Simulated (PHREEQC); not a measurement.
Part of a PHREEQC output (ion-association model, phreeqc.dat) (species under 1e-09 mol/kgw left out):

```
Initial solution 1.

-----------------------------Solution composition------------------------------

	Elements           Molality       Moles

	Cl                4.800e-02   4.800e-02
	Li                7.600e-04   7.600e-04
	S(6)              3.800e-04   3.800e-04

----------------------------Description of solution----------------------------

                                       pH  =   1.390      Charge balance
                                       pe  =   4.000
    Specific Conductance (µS/cm,  30°C)  = 19838
                        Density (g/cm³)  =   0.99654
                               Volume (L)  =   1.00527
                        Activity of water  =   0.998
                 Ionic strength (mol/kgw)  =   4.860e-02
                       Mass of water (kg)  =   1.000e+00
                 Total alkalinity (eq/kg)  =  -4.800e-02
                       Temperature (°C)  =  30.00
                  Electrical balance (eq)  =  -5.903e-16
 Percent error, 100*(Cat-|An|)/(Cat+|An|)  =  -0.00
                               Iterations  =   9
                                  Total H  = 1.110604e+02
                                  Total O  = 5.550774e+01

----------------------------Distribution of species----------------------------

                                               Log       Log       Log    mole V
   Species          Molality    Activity  Molality  Activity     Gamma  cm³/mol

   H+              4.773e-02   4.075e-02    -1.321    -1.390    -0.069      0.00
   H2O             5.551e+01   9.984e-01     1.744    -0.001     0.000     18.09
Cl            4.800e-02
   Cl-             4.800e-02   3.911e-02    -1.319    -1.408    -0.089     18.37
Li            7.600e-04
   Li+             7.598e-04   6.334e-04    -3.119    -3.198    -0.079     -1.36
   LiSO4-          1.684e-07   1.390e-07    -6.774    -6.857    -0.083     (0)
S(6)          3.800e-04
   HSO4-           2.711e-04   2.227e-04    -3.567    -3.652    -0.085     40.76
   SO4-2           1.087e-04   5.029e-05    -3.964    -4.299    -0.335     15.81
   LiSO4-          1.684e-07   1.390e-07    -6.774    -6.857    -0.083     (0)

------------------------------Saturation indices-------------------------------

  Phase               SI** log IAP   log K(303 K,   1 atm)

  H2(g)           -10.84    -13.95   -3.11  H2
  H2O(g)           -1.38     -0.00    1.38  H2O
  O2(g)           -59.97    -62.89   -2.93  O2

**For a gas, SI = log10(fugacity). Fugacity = pressure * phi / 1 atm.
  For ideal gases, phi = 1.
```

### Question
What share of the S does its main species hold, and what mean charge does dissolved S carry?

### Answer
HSO4- holds 71 % of the S; over all its species the charge per S is -1.29.

No solid was allowed to form. Species that the database lacks are ignored. Rows of some solids may be left out of the saturation table. The pe isn't typed and stays at its default of 4, so the indices of metals, sulfur and redox gases mean little.
